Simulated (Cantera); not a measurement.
## Silicon carbide growth: (CH₃)₂SiCl₂ + C₂H₂ + H₂

Charge: 1 mol (CH₃)₂SiCl₂, 0.029 mol C₂H₂, 98 mol H₂.

These are equilibrium values from Cantera (NASA tables, ideal gas, pure condensed phases), not measurements of a reactor. Candidate condensed phases: C, C₆H₆, C₇H₈, C₈H₁₈, Si, SiC; 109 gas species. The feed counts by its element totals alone. The tables' values for SiCl₃ are old estimates. Equilibrium is a limit: real reactors are often held back by kinetics, nucleation or transport.

Map the stable condensed phases over T = 2275, 2300, 2325, 2350, 2375, 2400, 2425, 2450, 2475 K and P in Pa = 100, 270, 720, 1900, 5200, 14000, 37000, 100000.


```
T in K \ P in Pa
            100    270    720   1900   5200  14000  37000 100000
   2475       A      A      B      B      B      B      C      C
   2450       A      A      A      A      A      C      C      C
   2425       A      A      A      A      A      C      C      C
   2400       A      A      A      A      A      D      C      C
   2375       A      A      A      A      D      D      C      C
   2350       A      A      A      A      D      D      D      C
   2325       A      A      A      A      D      D      D      D
   2300       A      A      A      A      D      D      D      D
   2275       A      A      A      D      D      D      D      D
```
A: C; B: gas only; C: SiC; D: C + SiC.
